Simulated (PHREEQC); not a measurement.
Predominance of Fe at 40 °C: total Fe 7e-06 mol/kgw, C(4) 0.012, in an inert sodium salt; pH is set by adding NaOH or an inert acid, and the ionic strength runs from 0.046 to 0.93 mol/kgw over the map. No CO2 enters from the air. The second axis is log10 of total S(6) in mol/kgw; Fe is present as Fe(3), under 0.21 atm of O2. Solids allowed: Hematite, Jarosite-Na. Others were left out.  Each point names the form that holds most of the Fe.

Equilibrium calculation in PHREEQC: ion-association model, wateq4f.dat.

```
log total S(6) | pH from 1 to 13 in steps of 0.75
  -0.9 | 3  3  1  1  1  1  1  1  1  1  1  1  1  1  1  1  1
 -1.23 | 3  1  1  1  1  1  1  1  1  1  1  1  1  1  1  1  1
 -1.57 | 3  1  1  1  1  1  1  1  1  1  1  1  1  1  1  1  1
  -1.9 | 3  1  1  1  1  1  1  1  1  1  1  1  1  1  1  1  1
 -2.23 | 2  1  1  1  1  1  1  1  1  1  1  1  1  1  1  1  1
 -2.57 | 2  1  1  1  1  1  1  1  1  1  1  1  1  1  1  1  1
  -2.9 | 2  1  1  1  1  1  1  1  1  1  1  1  1  1  1  1  1
 -3.23 | 2  1  1  1  1  1  1  1  1  1  1  1  1  1  1  1  1
 -3.57 | 2  1  1  1  1  1  1  1  1  1  1  1  1  1  1  1  1
  -3.9 | 2  1  1  1  1  1  1  1  1  1  1  1  1  1  1  1  1
 -4.23 | 2  1  1  1  1  1  1  1  1  1  1  1  1  1  1  1  1
 -4.57 | 2  1  1  1  1  1  1  1  1  1  1  1  1  1  1  1  1
  -4.9 | 2  1  1  1  1  1  1  1  1  1  1  1  1  1  1  1  1
```

Key: 1 = Hematite (solid), 2 = Fe+3, 3 = FeSO4+.

Phases and species missing from the database can't appear, and slow reactions may keep a real system off this map. Constants without temperature data keep their 25 °C values here.
